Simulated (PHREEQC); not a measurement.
Part of a PHREEQC output (ion-association model, phreeqc.dat) (species under 1e-09 mol/kgw left out):

```
Initial solution 1.

-----------------------------Solution composition------------------------------

	Elements           Molality       Moles

	F                 3.940e-03   3.940e-03
	Na                1.400e-04   1.400e-04
	Si                2.600e-04   2.600e-04

----------------------------Description of solution----------------------------

                                       pH  =   2.917      Charge balance
                                       pe  =   4.000
    Specific Conductance (µS/cm,  25°C)  = 488
                        Density (g/cm³)  =   0.99710
                               Volume (L)  =   1.00300
                        Activity of water  =   1.000
                 Ionic strength (mol/kgw)  =   1.600e-03
                       Mass of water (kg)  =   1.000e+00
                 Total alkalinity (eq/kg)  =  -3.800e-03
                       Temperature (°C)  =  25.00
                  Electrical balance (eq)  =   3.529e-17
 Percent error, 100*(Cat-|An|)/(Cat+|An|)  =   0.00
                               Iterations  =  15
                                  Total H  = 1.110157e+02
                                  Total O  = 5.550647e+01

----------------------------Distribution of species----------------------------

                                               Log       Log       Log    mole V
   Species          Molality    Activity  Molality  Activity     Gamma  cm³/mol

   H+              1.264e-03   1.212e-03    -2.898    -2.917    -0.018      0.00
   H2O             5.551e+01   9.999e-01     1.744    -0.000     0.000     18.07
F             3.940e-03
   HF              1.745e-03   1.746e-03    -2.758    -2.758     0.000     12.50
   F-              1.005e-03   9.608e-04    -2.998    -3.017    -0.020     -1.31
   SiF6-2          1.960e-04   1.643e-04    -3.708    -3.784    -0.077     42.60
   HF2-            6.730e-06   6.437e-06    -5.172    -5.191    -0.019     22.07
   NaF             7.398e-08   7.401e-08    -7.131    -7.131     0.000      7.26
Na            1.400e-04
   Na+             1.399e-04   1.339e-04    -3.854    -3.873    -0.019     -1.47
   NaF             7.398e-08   7.401e-08    -7.131    -7.131     0.000      7.26
Si            2.600e-04
   SiF6-2          1.960e-04   1.643e-04    -3.708    -3.784    -0.077     42.60
   H4SiO4          6.398e-05   6.400e-05    -4.194    -4.194     0.000     52.08

------------------------------Saturation indices-------------------------------

  Phase               SI** log IAP   log K(298 K,   1 atm)

  Chalcedony       -0.64     -4.19   -3.55  SiO2
  H2(g)           -13.88    -16.98   -3.10  H2
  H2O(g)           -1.50     -0.00    1.50  H2O
  O2(g)           -55.52    -58.41   -2.89  O2
  Quartz           -0.21     -4.19   -3.98  SiO2
  SiO2(a)          -1.48     -4.19   -2.71  SiO2

**For a gas, SI = log10(fugacity). Fugacity = pressure * phi / 1 atm.
  For ideal gases, phi = 1.
```

Question: What share of the F does its main species hold, and what mean charge does dissolved F carry?

Answer: HF holds 44 % of the F; over all its species the charge per F is -0.36.

Precipitation was switched off in this run. Complexes and solids missing from the database can't appear. SiF6-2 is the database's only silicon fluoride. Rows of some solids may be left out of the saturation table. The pe isn't typed and stays at its default of 4, so the indices of metals, sulfur and redox gases mean little. The printed conductance leaves out ions that have no diffusion coefficient in the database.
